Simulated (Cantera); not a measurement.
What does this Cantera script print?

```python
import numpy as np
import cantera as ct

gas_names = """
    Fe FeO Fe(OH)2 H HNO HNO2 HNO3 HO2 H2 H2O H2O2 N NH NH2 NH3 NH2OH NO NO2 NO3 N2 N2H2 N2H4 N2O O OH
    O2 O3
""".split()
cond_names = """
    Fe(a) Fe(c) Fe(d) Fe(L) FeO(s) FeO(L) Fe(OH)2(s) Fe(OH)3(s) Fe2O3(s) Fe3O4(s) H2O(s) H2O(L)
""".split()


def load(file, names, dense=False):
    # The tables refer to 1 bar. Condensed volumes are neglected.
    table = {s.name: s for s in ct.Species.list_from_file(file)}
    out = []
    for n in names:
        d = dict(table[n].input_data)
        d["thermo"] = dict(d["thermo"], **{"reference-pressure": 1e5})
        if dense:
            d["equation-of-state"] = {"model": "constant-volume", "density": "1e6 g/cm^3"}
        out.append(ct.Species.from_dict(d))
    return out


gas = ct.Solution(thermo="ideal-gas", species=load("nasa_gas.yaml", gas_names))
cond = {s.name: ct.Solution(thermo="fixed-stoichiometry", species=[s], name=s.name)
        for s in load("nasa_condensed.yaml", cond_names, dense=True)}
atoms = {
    'Fe': {'Fe': 1},
    'H2O': {'H': 2, 'O': 1},
    'N2': {'N': 2},
}
top_T = {'Fe2O3(s)': 1830, 'Fe3O4(s)': 1870}  # K; cautious upper limits of use, not melting points


def equilibrate(T, P, feed):
    n = {}
    for name, mol in feed.items():
        for a, k in atoms[name].items():
            n[a] = n.get(a, 0.0) + k * mol
    gas.TPX = T, P, n
    mass = sum(n.values()) * gas.mean_molecular_weight
    gas.equilibrate("TP")
    valid = [c for c in cond.values() if c.min_temp <= T <= top_T.get(c.name, c.max_temp)]
    mix = ct.Mixture([(gas, mass / gas.mean_molecular_weight)] + [(c, 0.0) for c in valid])
    mix.T, mix.P = T, P
    mix.equilibrate("TP", solver="vcs", rtol=1e-11, max_steps=5000)
    return mix


results = []
P = 1000  # Pa
for T in [1000, 1075, 1150, 1225, 1300, 1375, 1450, 1525, 1600, 1675, 1750, 1825]:
    for m in [0.13, 0.2, 0.29, 0.43, 0.64, 0.95, 1.4, 2.1, 3.1, 4.6, 6.8, 10, 15]:
        feed = {'Fe': 1, 'H2O': m, 'N2': 41}  # mol
        mix = equilibrate(T, P, feed)
        results.append((T, P, feed, dict(zip(mix.species_names, mix.species_moles))))

for T, P, feed, n in results:
    print(f"{T:7g} {feed['H2O']:10.4g}  " + (" + ".join(c for c in cond_names if n.get(c, 0) > 1e-12) or "gas only"))
```

Result:

```
   1000       0.13  Fe(a) + FeO(s)
   1000        0.2  Fe(a) + FeO(s)
   1000       0.29  Fe(a) + FeO(s)
   1000       0.43  Fe(a) + FeO(s)
   1000       0.64  Fe(a) + FeO(s)
   1000       0.95  Fe(a) + FeO(s)
   1000        1.4  FeO(s)
   1000        2.1  FeO(s)
   1000        3.1  FeO(s)
   1000        4.6  FeO(s)
   1000        6.8  FeO(s)
   1000         10  FeO(s)
   1000         15  FeO(s) + Fe3O4(s)
   1075       0.13  Fe(a) + FeO(s)
   1075        0.2  Fe(a) + FeO(s)
   1075       0.29  Fe(a) + FeO(s)
   1075       0.43  Fe(a) + FeO(s)
   1075       0.64  Fe(a) + FeO(s)
   1075       0.95  Fe(a) + FeO(s)
   1075        1.4  FeO(s)
   1075        2.1  FeO(s)
   1075        3.1  FeO(s)
   1075        4.6  FeO(s)
   1075        6.8  FeO(s)
   1075         10  FeO(s)
   1075         15  FeO(s)
   1150       0.13  Fe(a) + FeO(s)
   1150        0.2  Fe(a) + FeO(s)
   1150       0.29  Fe(a) + FeO(s)
   1150       0.43  Fe(a) + FeO(s)
   1150       0.64  Fe(a) + FeO(s)
   1150       0.95  Fe(a) + FeO(s)
   1150        1.4  FeO(s)
   1150        2.1  FeO(s)
   1150        3.1  FeO(s)
   1150        4.6  FeO(s)
   1150        6.8  FeO(s)
   1150         10  FeO(s)
   1150         15  FeO(s)
   1225       0.13  Fe(c) + FeO(s)
   1225        0.2  Fe(c) + FeO(s)
   1225       0.29  Fe(c) + FeO(s)
   1225       0.43  Fe(c) + FeO(s)
   1225       0.64  Fe(c) + FeO(s)
   1225       0.95  Fe(c) + FeO(s)
   1225        1.4  FeO(s)
   1225        2.1  FeO(s)
   1225        3.1  FeO(s)
   1225        4.6  FeO(s)
   1225        6.8  FeO(s)
   1225         10  FeO(s)
   1225         15  FeO(s)
   1300       0.13  Fe(c) + FeO(s)
   1300        0.2  Fe(c) + FeO(s)
   1300       0.29  Fe(c) + FeO(s)
   1300       0.43  Fe(c) + FeO(s)
   1300       0.64  Fe(c) + FeO(s)
   1300       0.95  Fe(c) + FeO(s)
   1300        1.4  FeO(s)
   1300        2.1  FeO(s)
   1300        3.1  FeO(s)
   1300        4.6  FeO(s)
   1300        6.8  FeO(s)
   1300         10  FeO(s)
   1300         15  FeO(s)
   1375       0.13  Fe(c) + FeO(s)
   1375        0.2  Fe(c) + FeO(s)
   1375       0.29  Fe(c) + FeO(s)
   1375       0.43  Fe(c) + FeO(s)
   1375       0.64  Fe(c) + FeO(s)
   1375       0.95  Fe(c) + FeO(s)
   1375        1.4  FeO(s)
   1375        2.1  FeO(s)
   1375        3.1  FeO(s)
   1375        4.6  FeO(s)
   1375        6.8  FeO(s)
   1375         10  FeO(s)
   1375         15  FeO(s)
   1450       0.13  Fe(c) + FeO(s)
   1450        0.2  Fe(c) + FeO(s)
   1450       0.29  Fe(c) + FeO(s)
   1450       0.43  Fe(c) + FeO(s)
   1450       0.64  Fe(c) + FeO(s)
   1450       0.95  Fe(c) + FeO(s)
   1450        1.4  FeO(s)
   1450        2.1  FeO(s)
   1450        3.1  FeO(s)
   1450        4.6  FeO(s)
   1450        6.8  FeO(s)
   1450         10  FeO(s)
   1450         15  FeO(s)
   1525       0.13  Fe(c) + FeO(s)
   1525        0.2  Fe(c) + FeO(s)
   1525       0.29  Fe(c) + FeO(s)
   1525       0.43  Fe(c) + FeO(s)
   1525       0.64  Fe(c) + FeO(s)
   1525       0.95  Fe(c) + FeO(s)
   1525        1.4  Fe(c) + FeO(s)
   1525        2.1  FeO(s)
   1525        3.1  FeO(s)
   1525        4.6  FeO(s)
   1525        6.8  FeO(s)
   1525         10  FeO(s)
   1525         15  FeO(s)
   1600       0.13  Fe(c) + FeO(s)
   1600        0.2  Fe(c) + FeO(s)
   1600       0.29  Fe(c) + FeO(s)
   1600       0.43  Fe(c) + FeO(s)
   1600       0.64  Fe(c) + FeO(s)
   1600       0.95  Fe(c) + FeO(s)
   1600        1.4  Fe(c) + FeO(s)
   1600        2.1  FeO(s)
   1600        3.1  FeO(s)
   1600        4.6  FeO(s)
   1600        6.8  FeO(s)
   1600         10  FeO(s)
   1600         15  FeO(s)
   1675       0.13  Fe(d) + FeO(L)
   1675        0.2  Fe(d) + FeO(L)
   1675       0.29  Fe(d) + FeO(L)
   1675       0.43  Fe(d) + FeO(L)
   1675       0.64  Fe(d) + FeO(L)
   1675       0.95  Fe(d) + FeO(L)
   1675        1.4  Fe(d) + FeO(L)
   1675        2.1  FeO(L)
   1675        3.1  FeO(L)
   1675        4.6  FeO(L)
   1675        6.8  FeO(L)
   1675         10  FeO(L)
   1675         15  FeO(L)
   1750       0.13  Fe(d) + FeO(L)
   1750        0.2  Fe(d) + FeO(L)
   1750       0.29  Fe(d) + FeO(L)
   1750       0.43  Fe(d) + FeO(L)
   1750       0.64  Fe(d) + FeO(L)
   1750       0.95  Fe(d) + FeO(L)
   1750        1.4  FeO(L)
   1750        2.1  FeO(L)
   1750        3.1  FeO(L)
   1750        4.6  FeO(L)
   1750        6.8  FeO(L)
   1750         10  FeO(L)
   1750         15  FeO(L)
   1825       0.13  Fe(L) + FeO(L)
   1825        0.2  Fe(L) + FeO(L)
   1825       0.29  Fe(L) + FeO(L)
   1825       0.43  Fe(L) + FeO(L)
   1825       0.64  Fe(L) + FeO(L)
   1825       0.95  Fe(L) + FeO(L)
   1825        1.4  FeO(L)
   1825        2.1  FeO(L)
   1825        3.1  FeO(L)
   1825        4.6  FeO(L)
   1825        6.8  FeO(L)
   1825         10  FeO(L)
   1825         15  FeO(L)
```

Cantera equilibrium calculation (NASA polynomials, part measured and part estimated; ideal gas, pure solids and liquids). Each liquid is taken as pure. Mutual solubility and eutectic melting of coexisting phases are not modelled. The tables' stoichiometric FeO is somewhat more stable than real wüstite, so its field is too wide. FeO: taken at fixed stoichiometry.
